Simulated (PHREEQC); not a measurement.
Part of a PHREEQC output (ion-association model, wateq4f.dat) (species under 1e-09 mol/kgw left out):

```
Initial solution 1.

-----------------------------Solution composition------------------------------

	Elements           Molality       Moles

	As(5)             1.400e-04   1.400e-04
	Mn(2)             5.100e-03   5.100e-03
	Na                2.200e-02   2.200e-02
	S(6)              8.610e-02   8.610e-02

----------------------------Description of solution----------------------------

                                       pH  =   1.174      Charge balance
                                       pe  =   4.000
                        Activity of water  =   0.997
                 Ionic strength (mol/kgw)  =   1.400e-01
                       Mass of water (kg)  =   1.000e+00
                 Total alkalinity (eq/kg)  =  -1.401e-01
                       Temperature (°C)  =  12.00
                  Electrical balance (eq)  =  -5.551e-17
 Percent error, 100*(Cat-|An|)/(Cat+|An|)  =  -0.00
                               Iterations  =  10
                                  Total H  = 1.111529e+02
                                  Total O  = 5.585118e+01

----------------------------Distribution of species----------------------------

                                               Log       Log       Log    mole V
   Species          Molality    Activity  Molality  Activity     Gamma  cm³/mol

   H+              8.221e-02   6.698e-02    -1.085    -1.174    -0.089      0.00
   H2O             5.551e+01   9.967e-01     1.744    -0.001     0.000     18.03
As(5)         1.400e-04
   H3AsO4          1.256e-04   1.297e-04    -3.901    -3.887     0.014     (0)
   H2AsO4-         1.440e-05   1.105e-05    -4.842    -4.957    -0.115     (0)
Mn(2)         5.100e-03
   Mn+2            3.560e-03   1.319e-03    -2.449    -2.880    -0.431     (0)
   MnSO4           1.540e-03   1.590e-03    -2.812    -2.799     0.014     (0)
Na            2.200e-02
   Na+             2.115e-02   1.623e-02    -1.675    -1.790    -0.115     (0)
   NaSO4-          8.499e-04   6.558e-04    -3.071    -3.183    -0.113     (0)
S(6)          8.610e-02
   HSO4-           5.780e-02   4.379e-02    -1.238    -1.359    -0.121     (0)
   SO4-2           2.591e-02   8.788e-03    -1.587    -2.056    -0.470     (0)
   MnSO4           1.540e-03   1.590e-03    -2.812    -2.799     0.014     (0)
   NaSO4-          8.499e-04   6.558e-04    -3.071    -3.183    -0.113     (0)

------------------------------Saturation indices-------------------------------

  Phase               SI** log IAP   log K(285 K,   1 atm)

  As2O5(cr)       -16.25     -7.77    8.48  As2O5
  Birnessite      -33.79      9.81   43.60  MnO2
  H2(g)           -10.35    -13.44   -3.09  H2
  H2O(g)           -1.86     -0.00    1.86  H2O
  Hausmannite     -55.65      8.75   64.39  Mn3O4
  Manganite       -20.70      4.64   25.34  MnOOH
  Mirabilite       -3.90     -5.65   -1.75  Na2SO4:10H2O
  Mn3(AsO4)2:8H2O -23.12    -51.83  -28.71  Mn3(AsO4)2:8H2O
  MnSO4            -8.12     -4.94    3.19  MnSO4
  Nsutite         -32.75      9.81   42.56  MnO2
  O2(g)           -67.11    -69.89   -2.78  O2
  Pyrochroite     -15.73     -0.53   15.20  Mn(OH)2
  Pyrolusite      -33.74      9.81   43.56  MnO2
  Thenardite       -5.48     -5.64   -0.16  Na2SO4

**For a gas, SI = log10(fugacity). Fugacity = pressure * phi / 1 atm.
  For ideal gases, phi = 1.
```

Problem. What share of the S does its main species hold, and what mean charge does dissolved S carry?

Solution. HSO4- holds 67 % of the S; over all its species the charge per S is -1.28.

This is a speciation only: nothing precipitates in the calculation. Away from 25 °C the constants follow the database's enthalpies or fits; those with neither stay at their 25 °C values. The database has no arsenate complexes of Mn. Rows of some solids may be left out of the saturation table. The pe isn't typed and stays at its default of 4, so the indices of metals, sulfur and redox gases mean little. Solids whose constants lack an enthalpy keep their 25 °C log K in the table.
